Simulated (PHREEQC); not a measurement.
0.47 g of hydrous ferric oxide (600 m²/g; 0.2 weak and 0.005 strong sites per Fe, Dzombak-Morel constants, diffuse double layer) in 1 kg of water with 0.001 mol/kgw of an inert sodium salt and 0.091 mmol/kgw CuSO4, at 25 °C; the pH is set by adding NaOH or the inert anion's acid. Oxygen is held at 0.21 atm. The system is closed to CO2. No solid was allowed to form.

Base run: PHREEQC, ion-association model, wateq4f.dat. Each further column changes one thing. The table gives Cu sorbed (%).

| pH | base | no electrostatic term (-no_edl) | background salt from 0.001 to 0.0001 mol/kgw | oxide from 0.47 to 2.3 g/kgw |
|---|---|---|---|---|
| 3 | 0.1 | 0.1 | 0.1 | ? |
| 3.5 | 0.6 | 1.0 | 0.6 | 2.8 |
| 4.5 | 19.0 | 31.4 | 17.9 | 54.3 |
| 5 | 48.8 | 72.5 | ? | ? |
| 5.5 | 84.6 | 95.8 | 83.7 | ? |
| 6.5 | 99.7 | 99.9 | 99.7 | 100.0 |
| 7 | 99.9 | 100.0 | 99.9 | 100.0 |
| 7.5 | 99.9 | 100.0 | 99.9 | 100.0 |
| 8.5 | 99.9 | 99.8 | 99.9 | 100.0 |
| 9 | 99.9 | 99.2 | 99.9 | 100.0 |

Q: Some entries are withheld; supply them.

A: 
- 3, oxide from 0.47 to 2.3 g/kgw: 0.4
- 5, background salt from 0.001 to 0.0001 mol/kgw: 47.2
- 5, oxide from 0.47 to 2.3 g/kgw: 88.0
- 5.5, oxide from 0.47 to 2.3 g/kgw: 98.2

The database's constant for dissolved Cu(OH)2 is higher than later reviews accept. The oxide is taken as insoluble; below pH 4 it would dissolve.
